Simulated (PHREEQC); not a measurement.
PHREEQC input (ion-association model, wateq4f.dat):

```
SOLUTION 1
  temp 25
  units mol/kgw
  pH 7 charge
  Cl 0.1422
  Ni 0.0061
  K 0.13
  S(6) 0.00017
  Mn(2) 0.00017
END
```

Output (species under 1e-12 mol/kgw left out):

```
Initial solution 1.

-----------------------------Solution composition------------------------------

	Elements           Molality       Moles

	Cl                1.422e-01   1.422e-01
	K                 1.300e-01   1.300e-01
	Mn(2)             1.700e-04   1.700e-04
	Ni                6.100e-03   6.100e-03
	S(6)              1.700e-04   1.700e-04

----------------------------Description of solution----------------------------

                                       pH  =   6.283      Charge balance
                                       pe  =   4.000
                        Activity of water  =   0.995
                 Ionic strength (mol/kgw)  =   1.471e-01
                       Mass of water (kg)  =   1.000e+00
                 Total alkalinity (eq/kg)  =   1.413e-15
                       Temperature (°C)  =  25.00
                  Electrical balance (eq)  =  -9.195e-14
 Percent error, 100*(Cat-|An|)/(Cat+|An|)  =  -0.00
                               Iterations  =   4
                                  Total H  = 1.110124e+02
                                  Total O  = 5.550690e+01

----------------------------Distribution of species----------------------------

                                               Log       Log       Log    mole V
   Species          Molality    Activity  Molality  Activity     Gamma  cm³/mol

   H+              6.436e-07   5.211e-07    -6.191    -6.283    -0.092      0.00
   OH-             2.613e-08   1.912e-08    -7.583    -7.719    -0.136     (0)
   H2O             5.551e+01   9.953e-01     1.744    -0.002     0.000     18.07
Cl            1.422e-01
   Cl-             1.412e-01   1.038e-01    -0.850    -0.984    -0.134     (0)
   NiCl+           6.091e-04   4.633e-04    -3.215    -3.334    -0.119     (0)
   NiCl2           1.688e-04   1.747e-04    -3.773    -3.758     0.015     (0)
   MnCl+           2.810e-05   2.132e-05    -4.551    -4.671    -0.120     (0)
   MnCl2           9.341e-07   9.662e-07    -6.030    -6.015     0.015     (0)
   MnCl3-          3.643e-08   2.763e-08    -7.439    -7.559    -0.120     (0)
K             1.300e-01
   K+              1.300e-01   9.556e-02    -0.886    -1.020    -0.134     (0)
   KSO4-           3.485e-05   2.665e-05    -4.458    -4.574    -0.116     (0)
Mn(2)         1.700e-04
   Mn+2            1.406e-04   5.039e-05    -3.852    -4.298    -0.446     (0)
   MnCl+           2.810e-05   2.132e-05    -4.551    -4.671    -0.120     (0)
   MnCl2           9.341e-07   9.662e-07    -6.030    -6.015     0.015     (0)
   MnSO4           3.439e-07   3.557e-07    -6.464    -6.449     0.015     (0)
   MnCl3-          3.643e-08   2.763e-08    -7.439    -7.559    -0.120     (0)
   MnOH+           3.261e-09   2.474e-09    -8.487    -8.607    -0.120     (0)
Ni            6.100e-03
   Ni+2            5.308e-03   1.776e-03    -2.275    -2.751    -0.475     (0)
   NiCl+           6.091e-04   4.633e-04    -3.215    -3.334    -0.119     (0)
   NiCl2           1.688e-04   1.747e-04    -3.773    -3.758     0.015     (0)
   NiSO4           1.329e-05   1.375e-05    -4.877    -4.862     0.015     (0)
   NiOH+           6.156e-07   4.682e-07    -6.211    -6.330    -0.119     (0)
   Ni(OH)2         6.262e-10   6.478e-10    -9.203    -9.189     0.015     (0)
   Ni(SO4)2-2      8.758e-11   2.930e-11   -10.058   -10.533    -0.475     (0)
S(6)          1.700e-04
   SO4-2           1.215e-04   3.969e-05    -3.915    -4.401    -0.486     (0)
   KSO4-           3.485e-05   2.665e-05    -4.458    -4.574    -0.116     (0)
   NiSO4           1.329e-05   1.375e-05    -4.877    -4.862     0.015     (0)
   MnSO4           3.439e-07   3.557e-07    -6.464    -6.449     0.015     (0)
   HSO4-           2.681e-09   2.011e-09    -8.572    -8.697    -0.125     (0)
   Ni(SO4)2-2      8.758e-11   2.930e-11   -10.058   -10.533    -0.475     (0)

------------------------------Saturation indices-------------------------------

  Phase               SI** log IAP   log K(298 K,   1 atm)

  Birnessite      -14.77     28.83   43.60  MnO2
  Bunsenite        -2.64      9.81   12.45  NiO
  H2(g)           -20.57    -23.72   -3.15  H2
  H2O(g)           -1.51     -0.00    1.51  H2O
  Hausmannite     -15.67     45.36   61.03  Mn3O4
  Manganite        -6.79     18.55   25.34  MnOOH
  MnCl2:4H2O       -8.98     -6.27    2.71  MnCl2:4H2O
  MnSO4           -11.37     -8.70    2.67  MnSO4
  Morenosite       -4.81     -7.17   -2.36  NiSO4:7H2O
  Ni(OH)2          -0.99      9.81   10.80  Ni(OH)2
  Ni4(OH)6SO4      -9.72     22.28   32.00  Ni4(OH)6SO4
  Nsutite         -13.73     28.83   42.56  MnO2
  O2(g)           -42.06    -44.95   -2.89  O2
  Pyrochroite      -6.94      8.26   15.20  Mn(OH)2
  Pyrolusite      -12.55     28.83   41.38  MnO2
  Retgersite       -5.12     -7.16   -2.04  NiSO4:6H2O

**For a gas, SI = log10(fugacity). Fugacity = pressure * phi / 1 atm.
  For ideal gases, phi = 1.
```

This is a speciation only: nothing precipitates in the calculation. Complexes and solids missing from the database can't appear. Rows of some solids may be left out of the saturation table. The pe isn't typed and stays at its default of 4, so the indices of metals, sulfur and redox gases mean little.
